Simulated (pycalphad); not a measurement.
V-Zr solution, phase liquid, at 1900 K; mixing quantities and activities refer to the pure elements in the same phase at that temperature, stable or not. Over part of the range this solution is metastable.

Source of the numbers: pycalphad with the COST 507 light-alloy database (1999); pressure 1 atm. The data set is of 1999 and partly superseded.

| x(Zr) | ΔH mix (kJ/mol) | ΔG mix (kJ/mol) | excess S (J/mol/K) | a(V) | a(Zr) | stable as one phase? |
|---|---|---|---|---|---|---|
| 0.02 | -0.51 | -1.22 | -0.44 | 0.981 | 0.0549 | no: bcc |
| 0.05 | -1.23 | -2.35 | -1.06 | 0.954 | 0.125 | no: bcc + liquid |
| 0.1 | -2.31 | -3.69 | -1.98 | 0.914 | 0.219 | no: bcc + liquid |
| 0.2 | -4.04 | -5.46 | -3.41 | 0.846 | 0.347 | no: bcc + liquid |
| 0.3 | -5.21 | -6.62 | -4.34 | 0.786 | 0.434 | yes |
| 0.4 | -5.86 | -7.37 | -4.80 | 0.725 | 0.505 | yes |
| 0.5 | -6.00 | -7.76 | -4.83 | 0.654 | 0.573 | yes |
| 0.6 | -5.66 | -7.77 | -4.48 | 0.566 | 0.643 | yes |
| 0.7 | -4.86 | -7.32 | -3.78 | 0.457 | 0.721 | yes |
| 0.8 | -3.64 | -6.27 | -2.78 | 0.324 | 0.807 | yes |
| 0.9 | -2.01 | -4.29 | -1.50 | 0.169 | 0.901 | no: bcc + liquid |
| 0.95 | -1.05 | -2.71 | -0.78 | 0.0856 | 0.950 | no: bcc |
| 0.98 | -0.43 | -1.38 | -0.32 | 0.0344 | 0.980 | no: bcc |
